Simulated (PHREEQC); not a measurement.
PHREEQC input (Pitzer model, pitzer.dat):

```
SOLUTION 1
  temp 25
  units mol/kgw
  pH 7 charge
  Cl 7.118
  Li 1.6
  Mn 0.059
  Mg 2.7
END
```

Output (species under 1e-08 mol/kgw left out):

```
Initial solution 1.

-----------------------------Solution composition------------------------------

	Elements           Molality       Moles

	Cl                7.118e+00   7.118e+00
	Li                1.600e+00   1.600e+00
	Mg                2.700e+00   2.700e+00
	Mn                5.900e-02   5.900e-02

----------------------------Description of solution----------------------------

                                       pH  =   4.179      Charge balance
                                       pe  =   4.000
    Specific Conductance (µS/cm,  25°C)  = 154231
                        Density (g/cm³)  =   1.20517
                               Volume (L)  =   1.10551
                        Activity of water  =   0.635
                 Ionic strength (mol/kgw)  =   9.877e+00
                       Mass of water (kg)  =   1.000e+00
                 Total alkalinity (eq/kg)  =   2.672e-14
                       Temperature (°C)  =  25.00
                  Electrical balance (eq)  =  -1.947e-12
 Percent error, 100*(Cat-|An|)/(Cat+|An|)  =  -0.00
                               Iterations  =  17
                         Gamma iterations  =   6
                      Osmotic coefficient  =   2.19863
                         Density of water  =   0.99704
                                  Total H  = 1.110124e+02
                                  Total O  = 5.550622e+01

----------------------------Distribution of species----------------------------

                                                    MacInnes  MacInnes
                                MacInnes       Log       Log       Log    mole V
   Species          Molality    Activity  Molality  Activity     Gamma  cm³/mol

   H+              2.085e-06   6.619e-05    -5.681    -4.179     1.502      0.00
   H2O             5.551e+01   6.347e-01     1.744    -0.197     0.000     18.07
Cl            7.118e+00
   Cl-             7.118e+00   5.107e+00     0.852     0.708    -0.144     20.58
Li            1.600e+00
   Li+             1.600e+00   2.850e+01     0.204     1.455     1.251      0.22
Mg            2.700e+00
   Mg+2            2.700e+00   2.664e+02     0.431     2.426     1.994    -16.11
   MgOH+           2.079e-06   3.966e-06    -5.682    -5.402     0.280     (0)
Mn            5.900e-02
   Mn+2            5.900e-02   1.469e+00    -1.229     0.167     1.396    -13.40

------------------------------Saturation indices-------------------------------

  Phase               SI** log IAP   log K(298 K,   1 atm)

  Bischofite       -1.94      2.66    4.59  MgCl2:6H2O
  Brucite          -6.72    -17.60  -10.88  Mg(OH)2
  H2O(g)           -1.70     -0.20    1.50  H2O
  MgCl2_2H2O      -11.11      3.45   14.56  MgCl2:2H2O
  MgCl2_4H2O       -3.93      3.05    6.98  MgCl2:4H2O

**For a gas, SI = log10(fugacity). Fugacity = pressure * phi / 1 atm.
  For ideal gases, phi = 1.
```

No solid was allowed to form. In brines, pH and single-ion activities rest on the MacInnes convention. Rows of some solids may be left out of the saturation table. The pe isn't typed and stays at its default of 4, so the indices of metals, sulfur and redox gases mean little.
